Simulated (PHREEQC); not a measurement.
Part of a PHREEQC output (ion-association model, wateq4f.dat) (species under 1e-09 mol/kgw left out):

```
Initial solution 1.

-----------------------------Solution composition------------------------------

	Elements           Molality       Moles

	Ca                1.900e-01   1.900e-01
	Cl                3.800e-01   3.800e-01
	S(6)              7.300e-02   7.300e-02
	Si                1.400e-04   1.400e-04

----------------------------Description of solution----------------------------

                                       pH  =   1.104      Charge balance
                                       pe  =   4.000
                        Activity of water  =   0.988
                 Ionic strength (mol/kgw)  =   6.090e-01
                       Mass of water (kg)  =   1.000e+00
                 Total alkalinity (eq/kg)  =  -1.460e-01
                       Temperature (°C)  =  25.00
                  Electrical balance (eq)  =   3.415e-12
 Percent error, 100*(Cat-|An|)/(Cat+|An|)  =   0.00
                               Iterations  =   9
                                  Total H  = 1.111590e+02
                                  Total O  = 5.579878e+01

----------------------------Distribution of species----------------------------

                                               Log       Log       Log    mole V
   Species          Molality    Activity  Molality  Activity     Gamma  cm³/mol

   H+              1.039e-01   7.875e-02    -0.983    -1.104    -0.120      0.00
   H2O             5.551e+01   9.878e-01     1.744    -0.005     0.000     18.07
Ca            1.900e-01
   Ca+2            1.598e-01   4.038e-02    -0.797    -1.394    -0.597     (0)
   CaSO4           1.762e-02   2.027e-02    -1.754    -1.693     0.061     (0)
   CaHSO4+         1.263e-02   9.353e-03    -1.899    -2.029    -0.130     (0)
Cl            3.800e-01
   Cl-             3.800e-01   2.394e-01    -0.420    -0.621    -0.201     (0)
S(6)          7.300e-02
   HSO4-           2.948e-02   1.926e-02    -1.530    -1.715    -0.185     (0)
   CaSO4           1.762e-02   2.027e-02    -1.754    -1.693     0.061     (0)
   SO4-2           1.327e-02   2.516e-03    -1.877    -2.599    -0.722     (0)
   CaHSO4+         1.263e-02   9.353e-03    -1.899    -2.029    -0.130     (0)
Si            1.400e-04
   H4SiO4          1.400e-04   1.611e-04    -3.854    -3.793     0.061     (0)

------------------------------Saturation indices-------------------------------

  Phase               SI** log IAP   log K(298 K,   1 atm)

  Chalcedony       -0.23     -3.78   -3.55  SiO2
  Cristobalite     -0.20     -3.78   -3.59  SiO2
  Gypsum            0.58     -4.00   -4.58  CaSO4:2H2O
  H2(g)           -10.21    -13.36   -3.15  H2
  H2O(g)           -1.52     -0.01    1.51  H2O
  O2(g)           -62.78    -65.68   -2.89  O2
  Portlandite     -22.00      0.80   22.80  Ca(OH)2
  Quartz            0.20     -3.78   -3.98  SiO2
  Silicagel        -0.76     -3.78   -3.02  SiO2
  SiO2(a)          -1.07     -3.78   -2.71  SiO2

**For a gas, SI = log10(fugacity). Fugacity = pressure * phi / 1 atm.
  For ideal gases, phi = 1.
```

Task: What share of the Ca does its main species hold, and what mean charge does dissolved Ca carry?

Result: Ca+2 holds 84 % of the Ca; over all its species the charge per Ca is 1.75.

No solid was allowed to form. The solution is supersaturated, for example in Gypsum, Quartz (slow to form), so a real one may precipitate; this is no full list. Rows of some solids may be left out of the saturation table. The pe isn't typed and stays at its default of 4, so the indices of metals, sulfur and redox gases mean little.
